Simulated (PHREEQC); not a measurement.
PHREEQC input (ion-association model, phreeqc.dat):

```
SOLUTION 1
  temp 20
  units mol/kgw
  pH 7 charge
  F 0.654
  N(-3) 0.012
  S(6) 0.031
END
```

Output (species under 1e-10 mol/kgw left out):

```
Initial solution 1.

-----------------------------Solution composition------------------------------

	Elements           Molality       Moles

	F                 6.540e-01   6.540e-01
	N(-3)             1.200e-02   1.200e-02
	S(6)              3.100e-02   3.100e-02

----------------------------Description of solution----------------------------

                                       pH  =   1.278      Charge balance
                                       pe  =   4.000
    Specific Conductance (µS/cm,  20°C)  = 19417
                        Density (g/cm³)  =   1.00544
                               Volume (L)  =   1.01083
                        Activity of water  =   0.987
                 Ionic strength (mol/kgw)  =   8.392e-02
                       Mass of water (kg)  =   1.000e+00
                 Total alkalinity (eq/kg)  =  -7.040e-01
                       Temperature (°C)  =  20.00
                  Electrical balance (eq)  =  -6.742e-12
 Percent error, 100*(Cat-|An|)/(Cat+|An|)  =  -0.00
                               Iterations  =   9
                                  Total H  = 1.117644e+02
                                  Total O  = 5.563022e+01

----------------------------Distribution of species----------------------------

                                               Log       Log       Log    mole V
   Species          Molality    Activity  Molality  Activity     Gamma  cm³/mol

   H+              6.323e-02   5.271e-02    -1.199    -1.278    -0.079      0.00
   H2O             5.551e+01   9.875e-01     1.744    -0.005     0.000     18.05
F             6.540e-01
   HF              5.958e-01   6.074e-01    -0.225    -0.216     0.008     12.26
   HF2-            2.368e-02   1.877e-02    -1.626    -1.726    -0.101     22.04
   F-              1.082e-02   8.399e-03    -1.966    -2.076    -0.110     -1.15
N(-3)         1.200e-02
   NH4+            1.148e-02   8.740e-03    -1.940    -2.058    -0.118     17.98
   NH4SO4-         5.199e-04   4.122e-04    -3.284    -3.385    -0.101     36.49
S(6)          3.100e-02
   HSO4-           2.127e-02   1.686e-02    -1.672    -1.773    -0.101     40.13
   SO4-2           9.212e-03   3.661e-03    -2.036    -2.436    -0.401     14.73
   NH4SO4-         5.199e-04   4.122e-04    -3.284    -3.385    -0.101     36.49

------------------------------Saturation indices-------------------------------

  Phase               SI** log IAP   log K(293 K,   1 atm)

  H2(g)           -10.60    -13.68   -3.09  H2
  H2O(g)           -1.64     -0.01    1.63  H2O
  NH3(g)          -12.08    -10.18    1.90  NH3
  O2(g)           -63.81    -66.66   -2.85  O2

**For a gas, SI = log10(fugacity). Fugacity = pressure * phi / 1 atm.
  For ideal gases, phi = 1.
```

No solid was allowed to form. Rows of some solids may be left out of the saturation table. The pe isn't typed and stays at its default of 4, so the indices of metals, sulfur and redox gases mean little. The printed conductance leaves out ions that have no diffusion coefficient in the database.
